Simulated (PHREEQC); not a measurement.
Part of a PHREEQC output (ion-association model, wateq4f.dat) (species under 1e-09 mol/kgw left out):

```
Initial solution 1.

-----------------------------Solution composition------------------------------

	Elements           Molality       Moles

	N(5)              7.200e-02   7.200e-02
	Pb                3.600e-02   3.600e-02

----------------------------Description of solution----------------------------

                                       pH  =   4.634      Charge balance
                                       pe  =   4.000
                        Activity of water  =   0.998
                 Ionic strength (mol/kgw)  =   8.954e-02
                       Mass of water (kg)  =   1.000e+00
                 Total alkalinity (eq/kg)  =  -1.193e-14
                       Temperature (°C)  =  25.00
                  Electrical balance (eq)  =  -5.915e-13
 Percent error, 100*(Cat-|An|)/(Cat+|An|)  =  -0.00
                               Iterations  =   6
                                  Total H  = 1.110125e+02
                                  Total O  = 5.572224e+01

----------------------------Distribution of species----------------------------

                                               Log       Log       Log    mole V
   Species          Molality    Activity  Molality  Activity     Gamma  cm³/mol

   H+              2.797e-05   2.321e-05    -4.553    -4.634    -0.081      0.00
   H2O             5.551e+01   9.983e-01     1.744    -0.001     0.000     18.07
N(5)          7.200e-02
   NO3-            6.277e-02   4.785e-02    -1.202    -1.320    -0.118     (0)
   PbNO3+          9.234e-03   7.272e-03    -2.035    -2.138    -0.104     (0)
Pb            3.600e-02
   Pb+2            2.672e-02   1.028e-02    -1.573    -1.988    -0.415     (0)
   PbNO3+          9.234e-03   7.272e-03    -2.035    -2.138    -0.104     (0)
   Pb2OH+3         1.702e-05   1.982e-06    -4.769    -5.703    -0.934     (0)
   PbOH+           1.094e-05   8.617e-06    -4.961    -5.065    -0.104     (0)

------------------------------Saturation indices-------------------------------

  Phase               SI** log IAP   log K(298 K,   1 atm)

  H2(g)           -17.27    -20.42   -3.15  H2
  H2O(g)           -1.51     -0.00    1.51  H2O
  Litharge         -5.44      7.28   12.72  PbO
  Massicot         -5.63      7.28   12.91  PbO
  Minium          -34.58     39.11   73.69  Pb3O4
  O2(g)           -48.65    -51.54   -2.89  O2
  Pb(OH)2          -0.87      7.28    8.15  Pb(OH)2
  Pb2O(OH)2       -11.64     14.56   26.20  PbO:Pb(OH)2
  Pb2O3           -29.21     31.83   61.04  Pb2O3
  PbMetal         -14.26     -9.99    4.27  Pb
  PbO:0.3H2O       -5.70      7.28   12.98  PbO:0.33H2O
  Plattnerite     -24.75     24.55   49.30  PbO2

**For a gas, SI = log10(fugacity). Fugacity = pressure * phi / 1 atm.
  For ideal gases, phi = 1.
```

Q: What share of the N does its main species hold, and what mean charge does dissolved N carry?

A: NO3- holds 87 % of the N; over all its species the charge per N is -0.74.

No solid was allowed to form. Rows of some solids may be left out of the saturation table. The pe isn't typed and stays at its default of 4, so the indices of metals, sulfur and redox gases mean little.
